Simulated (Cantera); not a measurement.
An adiabatic, constant-volume homogeneous reactor starts with C2H4 : O2 : N2 = 1 : 2 : 15.4 (molar parts), equivalence ratio 1.5, at 1775 K and 1.78 atm. Integrator tolerance rtol = 1e-08.

Computed with Cantera and GRI-Mech 3.0 (53 species, 325 reactions). GRI-Mech 3.0 was tuned for natural gas; its chemistry of ethylene as a main component is partial and can be far from experiment.

**Question.** What does this change do: initial temperature 1775 to 1100 K?

**Answer.** 
```json
[
 {"quantity": "time of steepest temperature rise", "before": "10.7 µs", "after": "15.3 ms"},
 {"quantity": "temperature at 0.500 s", "before": "2902 K", "after": "2482 K"},
 {"quantity": "equilibrium temperature", "before": "2902 K", "after": "2482 K"},
 {"quantity": "x(C2H4) at 0.500 s", "before": "<1e-12 (gas-phase equilibrium <1e-12)", "after": "<1e-12 (gas-phase equilibrium <1e-12)"},
 {"quantity": "x(O2) at 0.500 s", "before": "0.00148 (gas-phase equilibrium 0.00148)", "after": "4.25e-5 (gas-phase equilibrium 4.25e-5)"},
 {"quantity": "x(HCN) at 0.500 s", "before": "3.63e-8 (gas-phase equilibrium 3.63e-8)", "after": "4.09e-8 (gas-phase equilibrium 4.09e-8)"},
 {"quantity": "x(CO) at 0.500 s", "before": "0.0784 (gas-phase equilibrium 0.0784)", "after": "0.0735 (gas-phase equilibrium 0.0735)"},
 {"quantity": "x(HO2) at 0.500 s", "before": "9.06e-7 (gas-phase equilibrium 9.06e-7)", "after": "2.83e-8 (gas-phase equilibrium 2.83e-8)"}
]
```

**Question.** What does this change do: constant pressure in place of constant volume?

**Answer.** 
```
quantity                                                            before                                      after
---------------------------------  ---------------------------------------  -----------------------------------------
time of steepest temperature rise                                  10.7 µs                                    11.5 µs
temperature at 0.500 s                                              2902 K                                     2715 K
equilibrium temperature                                             2902 K                                     2715 K
x(C2H4) at 0.500 s                   <1e-12 (gas-phase equilibrium <1e-12)      <1e-12 (gas-phase equilibrium <1e-12)
x(O2) at 0.500 s                   0.00148 (gas-phase equilibrium 0.00148)  0.000736 (gas-phase equilibrium 0.000736)
x(HCN) at 0.500 s                  3.63e-8 (gas-phase equilibrium 3.63e-8)    1.83e-8 (gas-phase equilibrium 1.83e-8)
x(CO) at 0.500 s                     0.0784 (gas-phase equilibrium 0.0784)      0.0760 (gas-phase equilibrium 0.0760)
x(HO2) at 0.500 s                  9.06e-7 (gas-phase equilibrium 9.06e-7)    3.27e-7 (gas-phase equilibrium 3.27e-7)
```

**Question.** What does this change do: initial temperature 1775 to 1650 K?

**Answer.** 
```
quantity                                                            before                                    after
---------------------------------  ---------------------------------------  ---------------------------------------
time of steepest temperature rise                                  10.7 µs                                  15.4 µs
temperature at 0.500 s                                              2902 K                                   2840 K
equilibrium temperature                                             2902 K                                   2840 K
x(C2H4) at 0.500 s                   <1e-12 (gas-phase equilibrium <1e-12)    <1e-12 (gas-phase equilibrium <1e-12)
x(O2) at 0.500 s                   0.00148 (gas-phase equilibrium 0.00148)  0.00101 (gas-phase equilibrium 0.00101)
x(HCN) at 0.500 s                  3.63e-8 (gas-phase equilibrium 3.63e-8)  3.52e-8 (gas-phase equilibrium 3.52e-8)
x(CO) at 0.500 s                     0.0784 (gas-phase equilibrium 0.0784)    0.0772 (gas-phase equilibrium 0.0772)
x(HO2) at 0.500 s                  9.06e-7 (gas-phase equilibrium 9.06e-7)  6.21e-7 (gas-phase equilibrium 6.21e-7)
```
